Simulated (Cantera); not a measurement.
An adiabatic, constant-volume homogeneous reactor starts with C2H4 : O2 : N2 : H2O = 1 : 5.36 : 20.1 : 7.2 (molar parts), equivalence ratio 0.56, at 1123 K and 19.7 atm. Integrator tolerance rtol = 1e-08.

Model: GRI-Mech 3.0 (53 species, 325 reactions), integrated in Cantera. GRI-Mech 3.0 was tuned for natural gas; its chemistry of ethylene as a main component is partial and can be far from experiment. The pressure lies above the range GRI-Mech 3.0 was tuned for (to about 10 atm).

Problem. What does this change do: O2 5.36 to 2.1 parts?

Solution. 
| quantity | before | after |
|---|---|---|
| time of steepest temperature rise | 1.17 ms | 1.64 ms |
| temperature at 1.00 s | 2297 K | 2014 K |
| equilibrium temperature | 2297 K | 2014 K |
| x(C2H4) at 1.00 s | <1e-12 (gas-phase equilibrium <1e-12) | <1e-12 (gas-phase equilibrium <1e-12) |
| x(O2) at 1.00 s | 0.0656 (gas-phase equilibrium 0.0656) | 1.68e-7 (gas-phase equilibrium 1.68e-7) |
| x(H2O) at 1.00 s | 0.271 (gas-phase equilibrium 0.271) | 0.260 (gas-phase equilibrium 0.260) |
| x(H2O2) at 1.00 s | 1.95e-6 (gas-phase equilibrium 1.95e-6) | 1.26e-9 (gas-phase equilibrium 1.26e-9) |
| x(HCO) at 1.00 s | 9.19e-11 (gas-phase equilibrium 9.19e-11) | 1.65e-8 (gas-phase equilibrium 1.65e-8) |
| x(HO2) at 1.00 s | 1.40e-5 (gas-phase equilibrium 1.40e-5) | 3.19e-10 (gas-phase equilibrium 3.19e-10) |
| x(CH2O) at 1.00 s | 2.30e-12 (gas-phase equilibrium 2.30e-12) | 1.21e-8 (gas-phase equilibrium 1.21e-8) |

Problem. What does this change do: initial temperature 1123 to 1025 K?

Solution. 
```csv
quantity,before,after
time of steepest temperature rise,1.17 ms,3.89 ms
temperature at 1.00 s,2297 K,2224 K
equilibrium temperature,2297 K,2224 K
x(C2H4) at 1.00 s,<1e-12 (gas-phase equilibrium <1e-12),<1e-12 (gas-phase equilibrium <1e-12)
x(O2) at 1.00 s,0.0656 (gas-phase equilibrium 0.0656),0.0663 (gas-phase equilibrium 0.0663)
x(H2O) at 1.00 s,0.271 (gas-phase equilibrium 0.271),0.272 (gas-phase equilibrium 0.272)
x(H2O2) at 1.00 s,1.95e-6 (gas-phase equilibrium 1.95e-6),1.67e-6 (gas-phase equilibrium 1.67e-6)
x(HCO) at 1.00 s,9.19e-11 (gas-phase equilibrium 9.19e-11),3.49e-11 (gas-phase equilibrium 3.49e-11)
x(HO2) at 1.00 s,1.40e-5 (gas-phase equilibrium 1.40e-5),1.14e-5 (gas-phase equilibrium 1.14e-5)
x(CH2O) at 1.00 s,2.30e-12 (gas-phase equilibrium 2.30e-12),<1e-12 (gas-phase equilibrium <1e-12)
```
